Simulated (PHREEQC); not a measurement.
Spent oxide etchant (model solution)

Consider water at 25 °C with 0.006 mol NH4HF2, 0.00011 mol H2SiF6, 0.0045 mol H3BO3 and 0.052 mol HCl per kg of water. Closed to the air; pH follows from the charge balance.

The numbers come from PHREEQC with the ion-association model, wateq4f.dat.

Q: Give the saturation index SI = log(IAP/K) of Quartz (SiO2), SiO2(a) (SiO2), Chalcedony (SiO2), before anything precipitates. Which could form?

A: Quartz -0.48; SiO2(a) -1.75; Chalcedony -0.91. All of them are undersaturated. (pH 1.39.)

SiF6-2 is the database's only silicon fluoride. Real BF4- forms and hydrolyses slowly; the run takes it at equilibrium.
